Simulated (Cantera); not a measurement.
Cantera with NASA thermochemical tables; ideal gases at 1 bar, condensed phases pure. Values are per mole of reaction as written; species without (g) are pure solids or liquids, kept so even where they would boil at 1 bar.

Hg + NO(g) + 3 H(g) → HgO + NH3(g)

```tsv
T (K)	ΔH° (kJ)	ΔS° (J/K)	ΔG° (kJ)	log10 K
300	?	?	?	?
423	-886.4	-380.5	-725.5	89.59
473	?	?	?	?
523	-889.3	-386.5	-687.1	68.63
573	-890.5	-388.7	-667.8	60.87
623	-891.5	-390.4	-648.3	54.35
673	?	?	?	?
723	-893.4	-393.2	-609.1	44.00
773	?	?	?	?
```

### Question
Some entries are withheld; supply them.

### Answer

- 300, ΔH° (kJ): -882.1
- 300, ΔS° (J/K): -368.1
- 300, ΔG° (kJ): -771.6
- 300, log10 K: 134.35
- 473, ΔH° (kJ): -887.9
- 473, ΔS° (J/K): -383.8
- 473, ΔG° (kJ): -706.4
- 473, log10 K: 78.01
- 673, ΔH° (kJ): -892.5
- 673, ΔS° (J/K): -391.9
- 673, ΔG° (kJ): -628.7
- 673, log10 K: 48.80
- 773, ΔH° (kJ): -894.1
- 773, ΔS° (J/K): -394.2
- 773, ΔG° (kJ): -589.4
- 773, log10 K: 39.83
